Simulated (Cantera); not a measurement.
A closed system holds: 1 mol CHF3, 0.016 mol HCl, held at 0.00133 bar.

These are equilibrium values from Cantera (NASA tables, ideal gas, pure condensed phases), not measurements of a reactor. Candidate condensed phases: C, C6H6, C7H8, C8H18; 118 gas species. Kinetics and transport are ignored. All values below are at 2452 °C.

Base state: F 0.598, HF 0.329, CF 0.0367, CF2 0.0127, C3 0.00917, H 0.00575, Cl 0.00526, C 0.00213 (mole fractions); condensed: C(graphite).

**Question.** What changes in the equilibrium state with this change: CHF3 replaced by c-C4F8?

**Answer.** 
```csv
species,before,after
F,0.598,0.900
CF,0.0367,0.0552
CF2,0.0127,0.0288
HF,0.329,0.00201
H2,1.13e-5,<1e-9
HCl,1.49e-5,2.33e-8
C2H,1.65e-5,6.66e-8
H,0.00575,2.33e-5
"C(graphite), mol",0.754,3.09
```
The feed counts by its element totals alone.
